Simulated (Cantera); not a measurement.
An isothermal, constant-pressure homogeneous reactor starts with CH4 : CO2 : H2 : N2 = 1 : 0.92 : 0.27 : 0.12 (molar parts), at 1825 K and 7.40 atm.

Computed with Cantera and GRI-Mech 3.0 (53 species, 325 reactions).

x: mole fraction; the columns are a selection and need not sum to one.

```tsv
t (s)	x CH4	x CO2	x H2	x C2H2	x H2O	x C2H	x C2H4
0.000300	0.270	0.325	0.236	0.0448	0.0305	[?]	0.0115
0.000902	0.156	0.227	0.288	0.0880	0.0921	[?]	0.00679
0.00271	0.0666	0.0992	0.283	0.115	0.184	3.28e-7	0.00541
0.00815	0.0340	0.0458	0.306	0.109	0.192	3.14e-7	0.00501
0.0245	0.0290	0.0320	0.362	0.0783	0.139	[?]	0.00422
0.0736	0.0242	0.0183	0.424	0.0454	0.0812	[?]	0.00284
0.221	0.0183	0.00825	0.473	0.0220	0.0371	[?]	0.00153
0.665	0.0131	0.00277	0.502	0.0101	0.0126	[?]	0.000745
2.00	0.00999	0.000522	0.515	0.00560	0.00241	[?]	0.000423
```

Question: Fill in the missing entries.

Answer: 
- 0.000300, x C2H: 1.18e-7
- 0.000902, x C2H: 2.29e-7
- 0.0245, x C2H: 2.07e-7
- 0.0736, x C2H: 1.10e-7
- 0.221, x C2H: 5.03e-8
- 0.665, x C2H: 2.24e-8
- 2.00, x C2H: 1.23e-8
